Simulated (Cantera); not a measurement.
Predominance diagram of Fe at 452 °C against the partial pressures of O2 and SO2 (log10, bar). Source: NASA polynomial tables (part measured, part estimated), evaluated in Cantera. Candidates: Fe(α), FeO(s), FeS(s), FeSO4(s), FeS2(s), Fe2O3(s), Fe2(SO4)3(s), Fe3O4(s). Only these pure phases compete in this equilibrium. FeO, FeS: taken at fixed stoichiometry.

```
log p(SO2) \ log p(O2)
        columns: -17, -16.2, -15.4, -14.6, -13.8, -13, -12.1, -11.3, -10.5, -9.7, -8.9, -8.1, -7.3, -6.5, -5.7, -4.9, -4, -3.2, -2.4, -1.6, -0.8, 0
      0  A A A A A A A A B B B B B B B B B B C C C C
     -3  D D D D D D D D D D D D D B B B B B B B B B
     -6  D D D D D D D D D D D D D D D D D D D D D B
     -9  D D D D D D D D D D D D D D D D D D D D D D
    -12  D D D D D D D D D D D D D D D D D D D D D D
    -15  D D D D D D D D D D D D D D D D D D D D D D
    -18  D D D D D D D D D D D D D D D D D D D D D D
    -21  D D D D D D D D D D D D D D D D D D D D D D
    -24  D D D D D D D D D D D D D D D D D D D D D D
    -27  D D D D D D D D D D D D D D D D D D D D D D
```

A: FeSO4(s); B: Fe2(SO4)3(s); C: out of reach (another gas would pass 10 bar, or a non-metal would condense); D: Fe2O3(s).
